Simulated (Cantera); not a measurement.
Feed: 1 mol CH3SiH3, a varied amount of HCl, 450 mol H2, held at 0.320 bar.

Method: chemical equilibrium by Gibbs-energy minimisation in Cantera with the NASA 1993 tables (ideal gas, pure condensed phases). Candidate condensed phases: C, C6H6, C7H8, C8H18, Si, SiC; 109 gas species. The feed counts by its element totals alone. Mutual solubility and eutectic melting of coexisting phases are not modelled. The tables' values for SiCl3 are old estimates. Rates play no part.

### Question
What condenses at these points (T in K, n(HCl) in mol): (1648, 2); (1423, 0.12); (1498, 0.12); (1798, 0.44); (1648, 0.12)?

### Answer
| T (K) | n(HCl) in mol | condensed phases | Si condensed (%) |
|---|---|---|---|
| 1648 | 2 | SiC | 99.1 |
| 1423 | 0.12 | Si + SiC | 99.9 |
| 1498 | 0.12 | Si + SiC | 99.9 |
| 1798 | 0.44 | SiC | 99.2 |
| 1648 | 0.12 | SiC | 99.7 |
